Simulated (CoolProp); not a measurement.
A single-stage vapour-compression cycle with the fluid: evaporating at 295.15 K (dew point), condensing at 329.15 K (bubble point), superheat 2 K, subcooling 0 K, compressor efficiency 0.9, no pressure losses. The same conditions are run with several fluids, on thermodynamics alone (safety and materials aside).

Model: reference Helmholtz-energy equation of state of each fluid (propane: Lemmon 2009; R1234yf: Lemmon 2022; R114: Platzer 1990; tetrahydrofuran: Fiedler 2023; R245ca: Zhou 2016; benzene: Thol 2012), in CoolProp. The equations of Platzer and Polt are older, rougher fits.

| fluid | cooling COP | pressure ratio | discharge temperature (K) | refrigerating effect (kJ/kg) | volumetric capacity (kJ/m³) |
|---|---|---|---|---|---|
| propane | 6.01 | [?] | 335.9 | 247 | 4640 |
| R1234yf | [?] | 2.39 | 330.4 | 100 | 3430 |
| R114 | 6.46 | [?] | 329.1 | 96.0 | 1380 |
| tetrahydrofuran | 7.18 | 3.84 | 345.4 | 389 | 217 |
| R245ca | 6.71 | 3.26 | 329.2 | 160 | [?] |
| benzene | 7.17 | 4.10 | 344.6 | 377 | 133 |

Task: Some entries are withheld; supply them.

Result: 
- propane, pressure ratio: 2.21
- R1234yf, cooling COP: 5.83
- R114, pressure ratio: 2.69
- R245ca, volumetric capacity (kJ/m³): 802

The compression ends wet for: R114; R245ca.
